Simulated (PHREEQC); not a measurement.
A solution holds 0.075 mol MgCl2, 0.029 mol NaHCO3 and 0.00055 mol H4SiO4 per kg of water, at 20 °C. Closed to the air; pH follows from the charge balance.

Computed with PHREEQC (ion-association model, wateq4f.dat).

### Question
Give the saturation index SI = log(IAP/K) of Quartz (SiO2), Chalcedony (SiO2), Nahcolite (NaHCO3), SiO2(a) (SiO2), Brucite (Mg(OH)2), Magnesite (MgCO3), before anything precipitates. Which could form?

### Answer
Quartz +0.82; Chalcedony +0.38; Nahcolite -2.88; SiO2(a) -0.48; Brucite -3.45; Magnesite +1.82. Supersaturated: Quartz, Chalcedony, Magnesite. (pH 7.69.)

A positive SI says that a solid can form, not how fast.
